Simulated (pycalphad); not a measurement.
CALPHAD calculation (pycalphad, COST 507 light-alloy database (1999)), 1 atm. No gas phase is included, though pure Mg would boil below 1650 K. The data set is of 1999 and partly superseded. Kinetics are ignored, which matters at the lower temperatures.

Q: How does the equilibrium phase assembly of Mg-20.3Cu-6.2Si (at.%) change on cooling from 1650 K to 370 K?

A: 
```csv
T (K),phases above,phases below
929.4,LIQUID,LIQUID + MG2SI
792.1,LIQUID + MG2SI,CUMG2 + LIQUID + MG2SI
751.5,CUMG2 + LIQUID + MG2SI,CUMG2 + HCP_A3 + MG2SI
```
Changes were sought between steps of 40 K, so a narrower field can be missed.

Database names, with the compositions (at.%) that they take in these runs: MG2SI: Mg 67 Si 33; CUMG2: Mg 67 Cu 33. HCP_A3 is hcp.
